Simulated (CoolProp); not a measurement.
A single-stage vapour-compression cycle with the fluid: evaporating at 251.15 K (dew point), condensing at 292.15 K (bubble point), superheat 2 K, subcooling 0 K, compressor efficiency 0.7, no pressure losses. The same conditions are run with several fluids, on thermodynamics alone (safety and materials aside).

Model: reference Helmholtz-energy equation of state of each fluid (R1123: Akasaka 2020; R143a: Lemmon and Jacobsen 2000; R1234ze(E): Thol 2016; R134a: Tillner-Roth 1994; R123: Younglove 1994; R1234yf: Lemmon 2022), in CoolProp.

**Question.** Rank R1123, R143a, R1234ze(E), R134a, R123, R1234yf by cooling COP, highest first.

**Answer.** R123 (3.74), R134a (3.57), R1234ze(E) (3.54), R1234yf (3.44), R143a (3.40), R1123 (3.26)

```json
[
 {"fluid": "R1123", "pressure ratio": "3.40", "discharge temperature (K)": "317.2", "refrigerating effect (kJ/kg)": "135", "volumetric capacity (kJ/m³)": "3180"},
 {"fluid": "R143a", "pressure ratio": "3.67", "discharge temperature (K)": "312.7", "refrigerating effect (kJ/kg)": "148", "volumetric capacity (kJ/m³)": "1920"},
 {"fluid": "R1234ze(E)", "pressure ratio": "4.67", "discharge temperature (K)": "307.3", "refrigerating effect (kJ/kg)": "145", "volumetric capacity (kJ/m³)": "723"},
 {"fluid": "R134a", "pressure ratio": "4.56", "discharge temperature (K)": "315.6", "refrigerating effect (kJ/kg)": "161", "volumetric capacity (kJ/m³)": "995"},
 {"fluid": "R123", "pressure ratio": "6.77", "discharge temperature (K)": "316.5", "refrigerating effect (kJ/kg)": "151", "volumetric capacity (kJ/m³)": "118"},
 {"fluid": "R1234yf", "pressure ratio": "4.13", "discharge temperature (K)": "303.4", "refrigerating effect (kJ/kg)": "125", "volumetric capacity (kJ/m³)": "998"}
]
```
